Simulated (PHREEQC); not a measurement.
Part of a PHREEQC output (ion-association model, phreeqc.dat) (species under 1e-09 mol/kgw left out):

```
Initial solution 1.

-----------------------------Solution composition------------------------------

	Elements           Molality       Moles

	C(4)              4.775e-03   4.775e-03  Equilibrium with CO2(g)
	Na                7.600e-02   7.600e-02
	P                 6.850e-02   6.850e-02

----------------------------Description of solution----------------------------

                                       pH  =   5.871      Charge balance
                                       pe  =   4.000
    Specific Conductance (µS/cm,  25°C)  = 5347
                        Density (g/cm³)  =   1.00342
                               Volume (L)  =   1.00518
                        Activity of water  =   0.997
                 Ionic strength (mol/kgw)  =   8.136e-02
                       Mass of water (kg)  =   1.000e+00
                 Total alkalinity (eq/kg)  =   7.500e-03
                       Total CO2 (mol/kg)  =   4.775e-03
                       Temperature (°C)  =  25.00
                  Electrical balance (eq)  =  -9.515e-11
 Percent error, 100*(Cat-|An|)/(Cat+|An|)  =  -0.00
                               Iterations  =  11
                                  Total H  = 1.111448e+02
                                  Total O  = 5.579120e+01

----------------------------Distribution of species----------------------------

                                               Log       Log       Log    mole V
   Species          Molality    Activity  Molality  Activity     Gamma  cm³/mol

   H+              1.615e-06   1.347e-06    -5.792    -5.871    -0.079      0.00
   OH-             9.647e-09   7.496e-09    -8.016    -8.125    -0.110     -3.78
   H2O             5.551e+01   9.975e-01     1.744    -0.001     0.000     18.07
C(4)          4.775e-03
   CO2             3.338e-03   3.401e-03    -2.477    -2.468     0.008     34.43
   HCO3-           1.399e-03   1.120e-03    -2.854    -2.951    -0.097     25.11
   NaHCO3          3.726e-05   3.797e-05    -4.429    -4.421     0.008      1.80
   (CO2)2          2.084e-07   2.123e-07    -6.681    -6.673     0.008     68.87
   CO3-2           9.496e-08   3.901e-08    -7.022    -7.409    -0.386     -4.28
   NaCO3-          5.520e-08   4.377e-08    -7.258    -7.359    -0.101     -0.41
Na            7.600e-02
   Na+             7.562e-02   6.027e-02    -1.121    -1.220    -0.099     -1.13
   NaHPO4-         3.381e-04   2.707e-04    -3.471    -3.568    -0.097     39.37
   NaHCO3          3.726e-05   3.797e-05    -4.429    -4.421     0.008      1.80
   NaCO3-          5.520e-08   4.377e-08    -7.258    -7.359    -0.101     -0.41
P             6.850e-02
   H2PO4-          6.242e-02   4.997e-02    -1.205    -1.301    -0.097     33.54
   HPO4-2          5.736e-03   2.303e-03    -2.241    -2.638    -0.396      7.67
   NaHPO4-         3.381e-04   2.707e-04    -3.471    -3.568    -0.097     39.37
   H3PO4           9.725e-06   9.909e-06    -5.012    -5.004     0.008     47.41
   PO4-3           6.909e-09   7.710e-10    -8.161    -9.113    -0.952    -21.17

------------------------------Saturation indices-------------------------------

  Phase               SI** log IAP   log K(298 K,   1 atm)

  CO2(g)           -1.00     -2.47   -1.47  CO2	 Pressure   0.1 atm, phi 0.999
  H2(g)           -19.79    -22.89   -3.10  H2
  H2O(g)           -1.50     -0.00    1.50  H2O
  O2(g)           -43.71    -46.60   -2.89  O2

**For a gas, SI = log10(fugacity). Fugacity = pressure * phi / 1 atm.
  For ideal gases, phi = 1.
```

Problem. What share of the C does its main species hold, and what mean charge does dissolved C carry?

Solution. CO2 holds 70 % of the C; over all its species the charge per C is -0.29.

This is a speciation only: nothing precipitates in the calculation. Species that the database lacks are ignored. Rows of some solids may be left out of the saturation table. The pe isn't typed and stays at its default of 4, so the indices of metals, sulfur and redox gases mean little.
